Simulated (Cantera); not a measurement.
What does this Cantera script print?

```python
import numpy as np
import cantera as ct

gas_names = """
    C CF CF2 CF3 CF4 CH CHF3 CH2 CH2F2 CH3 CH3F CH4 C2 C2F2 C2F4 C2H C2HF C2H2,acetylene C2H2,vinylidene
    C2H3,vinyl C2H4 C2H5 C2H6 C3 C3H3,propargyl C3H4,allene C3H4,propyne C3H4,cyclo- C3H5,allyl
    C3H6,propylene C3H6,cyclo- C3H7,n-propyl C3H7,i-propyl C3H8 C4 C4H2 C4H4,1,3-cyclo- C4H6,butadiene
    C4H6,2-butyne C4H6,cyclo- C4H8,1-butene C4H8,cis2-buten C4H8,tr2-butene C4H8,isobutene C4H8,cyclo-
    C4H9,n-butyl C4H9,i-butyl C4H9,s-butyl C4H9,t-butyl C4H10,isobutane C4H10,n-butane C5 C5H6,1,3cyclo-
    C5H8,cyclo- C5H10,1-pentene C5H10,cyclo- C5H11,pentyl C5H11,t-pentyl C5H12,n-pentane C5H12,i-pentane
    CH3C(CH3)2CH3 C6H2 C6H5,phenyl C6H6 C6H10,cyclo- C6H12,1-hexene C6H12,cyclo- C6H13,n-hexyl
    C7H7,benzyl C7H8 C7H14,1-heptene C7H15,n-heptyl C7H16,n-heptane C8H8,styrene C8H10,ethylbenz
    C8H16,1-octene C8H17,n-octyl C8H18,isooctane C8H18,n-octane C9H19,n-nonyl C10H8,naphthale
    C10H21,n-decyl C12H9,o-bipheny C12H10,bipheny F F2 H HF H2 H2F2 H3F3 H4F4 H5F5 H6F6 H7F7
""".split()
cond_names = """
    C(gr) C6H6(L) C7H8(L) C8H18(L),n-octa
""".split()


def load(file, names, dense=False):
    # The tables refer to 1 bar. Condensed volumes are neglected.
    table = {s.name: s for s in ct.Species.list_from_file(file)}
    out = []
    for n in names:
        d = dict(table[n].input_data)
        d["thermo"] = dict(d["thermo"], **{"reference-pressure": 1e5})
        if dense:
            d["equation-of-state"] = {"model": "constant-volume", "density": "1e6 g/cm^3"}
        out.append(ct.Species.from_dict(d))
    return out


gas = ct.Solution(thermo="ideal-gas", species=load("nasa_gas.yaml", gas_names))
cond = {s.name: ct.Solution(thermo="fixed-stoichiometry", species=[s], name=s.name)
        for s in load("nasa_condensed.yaml", cond_names, dense=True)}
atoms = {
    'CH3F': {'C': 1, 'H': 3, 'F': 1},
    'F2': {'F': 2},
    'H2': {'H': 2},
}
top_T = {'C(gr)': 4500}  # K; cautious upper limits of use, not melting points


def equilibrate(T, P, feed):
    n = {}
    for name, mol in feed.items():
        for a, k in atoms[name].items():
            n[a] = n.get(a, 0.0) + k * mol
    gas.TPX = T, P, n
    mass = sum(n.values()) * gas.mean_molecular_weight
    gas.equilibrate("TP")
    valid = [c for c in cond.values() if c.min_temp <= T <= top_T.get(c.name, c.max_temp)]
    mix = ct.Mixture([(gas, mass / gas.mean_molecular_weight)] + [(c, 0.0) for c in valid])
    mix.T, mix.P = T, P
    mix.equilibrate("TP", solver="vcs", rtol=1e-11, max_steps=5000)
    return mix


results = []
T = 600  # K
P = 13332.2  # Pa
for m in [0.35, 0.55, 0.86, 1.3, 2.1, 3.3, 5.1, 8, 12, 20]:
    feed = {'CH3F': 1, 'F2': 0.011, 'H2': m}  # mol
    mix = equilibrate(T, P, feed)
    results.append((T, P, feed, dict(zip(mix.species_names, mix.species_moles))))

top = {s: max(r[3][s] / sum(r[3][g] for g in gas_names) for r in results) for s in gas_names}
cols = sorted((s for s in top if top[s] > 1e-05), key=lambda s: -top[s])[:8]
seen = [c for c in cond_names if any(r[3].get(c, 0) > 1e-12 for r in results)]
print("log10 of partial pressures in bar; condensed amounts in mol")
print(f"{'n(H2)':>10s}" + "".join(f"{s[:9]:>10s}" for s in cols + seen))
for T, P, feed, n in results:
    ng = sum(n[g] for g in gas_names)
    print(f"{feed['H2']:10.4g}" + "".join(f"{np.log10(max(n[s] / ng * P / 1e5, 1e-99)):10.3f}" for s in cols)
          + "".join(f"{n.get(c, 0):10.4g}" for c in seen))
```

It prints:

```
log10 of partial pressures in bar; condensed amounts in mol
     n(H2)        H2        HF       CH4      H2F2     C(gr)
      0.35    -1.694    -1.128    -1.413    -5.630    0.4694
      0.55    -1.675    -1.155    -1.375    -5.684    0.3848
      0.86    -1.652    -1.193    -1.329    -5.760    0.2531
       1.3    -1.628    -1.242    -1.281    -5.857    0.0656
       2.1    -1.331    -1.359    -1.368    -6.091         0
       3.3    -1.150    -1.500    -1.510    -6.374         0
       5.1    -1.050    -1.652    -1.661    -6.678         0
         8    -0.985    -1.820    -1.830    -7.015         0
        12    -0.948    -1.980    -1.989    -7.334         0
        20    -0.919    -2.188    -2.198    -7.750         0
```

Cantera equilibrium calculation (NASA polynomials, part measured and part estimated; ideal gas, pure solids and liquids).
